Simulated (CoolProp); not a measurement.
A simple Rankine cycle with R1234ze(Z): condensing at 324.15 K, boiler at 1.5 MPa, turbine inlet 439 K, turbine efficiency 0.85, pump efficiency 0.7, no recuperator. Each further row changes one setting.

Model: reference Helmholtz-energy equation of state, Akasaka 2019, in CoolProp.

```tsv
case	thermal efficiency (%)	net work (kJ/kg)	heat in (kJ/kg)	turbine exit temperature (K)	volume ratio over the turbine
as stated	10.0	29.1	292	397.7	3.76
condensing temperature 316.15 K	11.4	34.4	303	391.2	4.73
boiler pressure 1.05 MPa	7.5	22.4	299	410.2	2.59
turbine efficiency 0.75	8.7	25.5	292	401.1	3.80
```
